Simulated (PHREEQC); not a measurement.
Predominance of As at 40 °C: total As 2e-05 mol/kgw, in an inert sodium salt; pH is set by adding NaOH or an inert acid, and the ionic strength runs from 0.0011 to 0.45 mol/kgw over the map. No CO2 enters from the air. The second axis is pe, inside the stability field of water, with full redox equilibrium. The run lets Arsenolite, As_native precipitate or redissolve, and no other solid.  Each point names the form that holds most of the As.

Model: ion-association model, wateq4f.dat, run in PHREEQC.

Q: Which form predominates at each of these points? (1) pH 10, pe -1 (Eh -0.06 V); (2) pH 1, pe 0 (Eh 0.00 V); (3) pH 1, pe 13 (Eh 0.81 V); (4) pH 1, pe 7 (Eh 0.43 V); (5) pH 6, pe 11 (Eh 0.68 V); (6) pH 13, pe -2 (Eh -0.12 V); (7) pH 5, pe 6 (Eh 0.37 V).

A: (1) HAsO4-2; (2) As_native (solid); (3) H3AsO4 (aq); (4) H3AsO3 (aq); (5) H2AsO4-; (6) AsO4-3; (7) H2AsO4-.

Phases and species missing from the database can't appear, and slow reactions may keep a real system off this map. At this temperature some constants are extrapolated from 25 °C, and those without enthalpy data are left unchanged.
